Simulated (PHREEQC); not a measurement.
Solution (25 °C): 2.7 mol LiCl, 0.47 mol CaCl2 and 0.16 mol MgCl2 per kg of water. Closed to the air; pH follows from the charge balance.

All values are PHREEQC results (Pitzer model, pitzer.dat), not measurements.

Each row changes one thing in this solution. This is a speciation only: nothing precipitates in the calculation.

| case | MgOH+ (mol/kgw) | SI of Bischofite (MgCl2:6H2O) | SI of Brucite (Mg(OH)2) |
|---|---|---|---|
| as made | 2.82e-7 | -4.69 | -6.00 |
| MgCl2 replaced by MgBr2 at the same molality | 2.96e-7 | -4.74 | -6.02 |
| CaCl2 left out | … | … | -5.73 |
| 0.7 mol/kgw SrBr2 added | … | … | -6.41 |
| MgCl2 from 0.16 to 0.08 mol/kgw | 1.74e-7 | -5.07 | -6.05 |
| CaCl2 replaced by BaCl2 at the same molality | 3.17e-7 | … | -5.93 |

Q: What belongs in the gaps?

A: 
- CaCl2 left out, MgOH+ (mol/kgw): 2.28e-7
- CaCl2 left out, SI of Bischofite (MgCl2:6H2O): -5.14
- 0.7 mol/kgw SrBr2 added, MgOH+ (mol/kgw): 4.64e-7
- 0.7 mol/kgw SrBr2 added, SI of Bischofite (MgCl2:6H2O): -4.27
- CaCl2 replaced by BaCl2 at the same molality, SI of Bischofite (MgCl2:6H2O): -4.79

Species that the database lacks are ignored.
